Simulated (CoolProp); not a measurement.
A single-stage vapour-compression cycle with the fluid: evaporating at 246.15 K (dew point), condensing at 282.15 K (bubble point), superheat 8 K, subcooling 5 K, compressor efficiency 0.9, no pressure losses. The same conditions are run with several fluids, on thermodynamics alone (safety and materials aside).

Computed with CoolProp (reference Helmholtz-energy equation of state of each fluid (n-perfluorobutane: Gao 2022; R245fa: Akasaka 2015; propylene: Lemmon 2013; 1-butene: Lemmon 2005; chloromethane (R40): Thol 2014; fluoroethane (R161): Wu 2012)).

```csv
fluid,cooling COP,pressure ratio,discharge temperature (K),refrigerating effect (kJ/kg),volumetric capacity (kJ/m³)
n-perfluorobutane,5.16,4.73,282.2,78.0,293
R245fa,5.61,5.99,296.6,186,157
propylene,5.43,3.19,306.1,353,1770
1-butene,5.61,4.24,301.4,355,403
chloromethane (R40),5.40,3.97,346.1,389,847
fluoroethane (R161),5.47,3.62,315.7,358,1370
```

The compression ends wet for: n-perfluorobutane.
